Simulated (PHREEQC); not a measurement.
Part of a PHREEQC output (ion-association model, wateq4f.dat) (species under 1e-09 mol/kgw left out):

```
Initial solution 1.

-----------------------------Solution composition------------------------------

	Elements           Molality       Moles

	As(5)             3.400e-04   3.400e-04
	C(4)              5.600e-03   5.600e-03
	Cl                3.300e-04   3.300e-04
	Fe(3)             1.100e-04   1.100e-04
	Na                6.280e-03   6.280e-03

----------------------------Description of solution----------------------------

                                       pH  =   7.598      Charge balance
                                       pe  =   4.000
                        Activity of water  =   1.000
                 Ionic strength (mol/kgw)  =   6.559e-03
                       Mass of water (kg)  =   1.000e+00
                 Total alkalinity (eq/kg)  =   5.720e-03
                       Total CO2 (mol/kg)  =   5.600e-03
                       Temperature (°C)  =  30.00
                  Electrical balance (eq)  =   1.333e-15
 Percent error, 100*(Cat-|An|)/(Cat+|An|)  =   0.00
                               Iterations  =   8
                                  Total H  = 1.110185e+02
                                  Total O  = 5.552443e+01

----------------------------Distribution of species----------------------------

                                               Log       Log       Log    mole V
   Species          Molality    Activity  Molality  Activity     Gamma  cm³/mol

   OH-             6.266e-07   5.740e-07    -6.203    -6.241    -0.038     (0)
   H+              2.723e-08   2.521e-08    -7.565    -7.598    -0.034      0.00
   H2O             5.551e+01   9.998e-01     1.744    -0.000     0.000     18.09
As(5)         3.400e-04
   HAsO4-2         2.666e-04   1.887e-04    -3.574    -3.724    -0.150     (0)
   H2AsO4-         7.336e-05   6.729e-05    -4.135    -4.172    -0.038     (0)
   AsO4-3          4.117e-08   1.891e-08    -7.385    -7.723    -0.338     (0)
C(4)          5.600e-03
   HCO3-           5.307e-03   4.880e-03    -2.275    -2.312    -0.036     (0)
   CO2             2.615e-04   2.619e-04    -3.582    -3.582     0.001     (0)
   NaHCO3          1.575e-05   1.578e-05    -4.803    -4.802     0.001     (0)
   CO3-2           1.396e-05   9.978e-06    -4.855    -5.001    -0.146     (0)
   NaCO3-          1.489e-06   1.369e-06    -5.827    -5.864    -0.036     (0)
Cl            3.300e-04
   Cl-             3.300e-04   3.023e-04    -3.481    -3.519    -0.038     (0)
Fe(3)         1.100e-04
   Fe(OH)3         9.016e-05   9.030e-05    -4.045    -4.044     0.001     (0)
   Fe(OH)2+        1.551e-05   1.426e-05    -4.809    -4.846    -0.036     (0)
   Fe(OH)4-        4.328e-06   3.980e-06    -5.364    -5.400    -0.036     (0)
   FeOH+2          1.264e-09   9.011e-10    -8.898    -9.045    -0.147     (0)
Na            6.280e-03
   Na+             6.263e-03   5.749e-03    -2.203    -2.240    -0.037     (0)
   NaHCO3          1.575e-05   1.578e-05    -4.803    -4.802     0.001     (0)
   NaCO3-          1.489e-06   1.369e-06    -5.827    -5.864    -0.036     (0)

------------------------------Saturation indices-------------------------------

  Phase               SI** log IAP   log K(303 K,   1 atm)

  As2O5(cr)       -27.04    -18.90    8.14  As2O5
  CO2(g)           -2.06     -3.58   -1.52  CO2
  Fe(OH)2.7Cl.3     7.92      4.88   -3.04  Fe(OH)2.7Cl0.3
  Fe(OH)3(a)        3.32      8.22    4.89  Fe(OH)3
  Goethite          9.39      8.22   -1.18  FeOOH
  H2(g)           -23.20    -26.37   -3.17  H2
  H2O(g)           -1.38     -0.00    1.38  H2O
  Halite           -7.35     -5.76    1.59  NaCl
  Hematite         20.81     16.43   -4.38  Fe2O3
  Maghemite        10.05     16.43    6.39  Fe2O3
  Nahcolite        -4.05     -4.55   -0.50  NaHCO3
  Natron           -8.36     -9.48   -1.12  Na2CO3:10H2O
  O2(g)           -35.13    -38.06   -2.93  O2
  Scorodite        -2.05    -22.30  -20.25  FeAsO4:2H2O
  Thermonatrite    -9.57     -9.48    0.09  Na2CO3:H2O
  Trona           -13.02    -14.03   -1.01  NaHCO3:Na2CO3:2H2O

**For a gas, SI = log10(fugacity). Fugacity = pressure * phi / 1 atm.
  For ideal gases, phi = 1.
```

Task: What share of the C does its main species hold, and what mean charge does dissolved C carry?

Result: HCO3- holds 95 % of the C; over all its species the charge per C is -0.95.

This is a speciation only: nothing precipitates in the calculation. Examples of supersaturated solids here: Fe(OH)3(a), Hematite (slow to form). Others may be too. The database's scorodite may be far more soluble than the real mineral, and it has no iron arsenate complexes; the constant wasn't checked at its source. Rows of some solids may be left out of the saturation table. The pe isn't typed and stays at its default of 4, so the indices of metals, sulfur and redox gases mean little.
